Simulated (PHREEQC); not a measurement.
NaOH is added in steps, without added water, to 1 kg of water holding 2.4 mol MgCl2, 0.11 mol KCl and 0.0015 mol H4SiO4, at 25 °C. No CO2 enters from the air. Nothing may precipitate in this run.

Base run: PHREEQC, Pitzer model, pitzer.dat. Each further column changes one thing. The table gives pH.

```json
[
 {"NaOH added (mol)": "0", "base": "4.82", "database wateq4f.dat": "5.26"},
 {"NaOH added (mol)": "0.041", "base": "9.36", "database wateq4f.dat": "9.01"},
 {"NaOH added (mol)": "0.0615", "base": "9.55", "database wateq4f.dat": "9.19"},
 {"NaOH added (mol)": "0.1025", "base": "9.80", "database wateq4f.dat": "9.43"},
 {"NaOH added (mol)": "0.123", "base": "9.88", "database wateq4f.dat": "9.52"},
 {"NaOH added (mol)": "0.164", "base": "10.03", "database wateq4f.dat": "9.66"},
 {"NaOH added (mol)": "0.1845", "base": "10.09", "database wateq4f.dat": "9.72"},
 {"NaOH added (mol)": "0.2255", "base": "10.19", "database wateq4f.dat": "___"},
 {"NaOH added (mol)": "0.246", "base": "10.24", "database wateq4f.dat": "9.87"},
 {"NaOH added (mol)": "0.287", "base": "10.32", "database wateq4f.dat": "___"},
 {"NaOH added (mol)": "0.3075", "base": "10.36", "database wateq4f.dat": "10.00"},
 {"NaOH added (mol)": "0.3485", "base": "10.44", "database wateq4f.dat": "___"},
 {"NaOH added (mol)": "0.369", "base": "10.47", "database wateq4f.dat": "___"},
 {"NaOH added (mol)": "0.41", "base": "10.53", "database wateq4f.dat": "10.16"}
]
```

Task: Complete the blanks.

Result: 
- 0.2255, database wateq4f.dat: 9.83
- 0.287, database wateq4f.dat: 9.96
- 0.3485, database wateq4f.dat: 10.07
- 0.369, database wateq4f.dat: 10.10

In at least one series the solution becomes supersaturated in solids that the run did not let form, among them Brucite, SiO2(a). In brines, pH and single-ion activities rest on the MacInnes convention. The ionic strength passes 0.7 mol/kgw, the rough limit of the ion-association models, in part of: database wateq4f.dat. pitzer.dat has no redox and few complexes: it carries them in its interaction parameters.
